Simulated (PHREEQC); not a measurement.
# Hard or scaling water

Dissolve 0.082 mol/kgw CaCl2, 0.02 mol/kgw Na2SO4 and 5.7e-05 mol/kgw NaCl at 44 °C. Closed to the air; pH follows from the charge balance.

Model: ion-association model, wateq4f.dat, run in PHREEQC.

**Question.** Give the saturation index SI = log(IAP/K) of Halite (NaCl), Gypsum (CaSO4:2H2O), Mirabilite (Na2SO4:10H2O), before anything precipitates. Which could form?

**Answer.** Halite -4.12; Gypsum +0.27; Mirabilite -5.47. Supersaturated: Gypsum.

Away from 25 °C the constants follow the database's enthalpies or fits; those with neither stay at their 25 °C values.
